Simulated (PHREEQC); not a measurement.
A solution holds 0.0097 mol HCl, 0.0005 mol CuSO4 and 0.00072 mol MgCl2 per kg of water, at 25 °C. Closed to the air; pH follows from the charge balance.

Computed with PHREEQC (ion-association model, wateq4f.dat).

Each row changes one thing in this solution. Precipitation was switched off in this run.

| case | pH | SO4-2 (mol/kgw) | HSO4- (mol/kgw) | MgSO4 (mol/kgw) | SI of Epsomite (MgSO4:7H2O) | SI of Brucite (Mg(OH)2) |
|---|---|---|---|---|---|---|
| as made | 2.06 | 0.000294 | 0.000175 | 1.96e-5 | -4.94 | -16.06 |
| temperature from 25 to 30 °C | 2.07 | 0.000281 | 0.000186 | 2.11e-5 | -5.00 | -15.73 |
| diluted 5-fold with water | 2.74 | 8.45e-5 | 1.27e-5 | 1.79e-6 | -5.98 | -15.31 |
| CuSO4 from 0.0005 to 0.001 mol/kgw | 2.07 | 0.000585 | ___ | 3.65e-5 | -4.67 | -16.06 |
| CuSO4 replaced by CdSO4 at the same molality | 2.06 | 0.000294 | ___ | 1.98e-5 | -4.93 | -16.06 |

What belongs in the gaps?


- CuSO4 from 0.0005 to 0.001 mol/kgw, HSO4- (mol/kgw): 0.000335
- CuSO4 replaced by CdSO4 at the same molality, HSO4- (mol/kgw): 0.000176
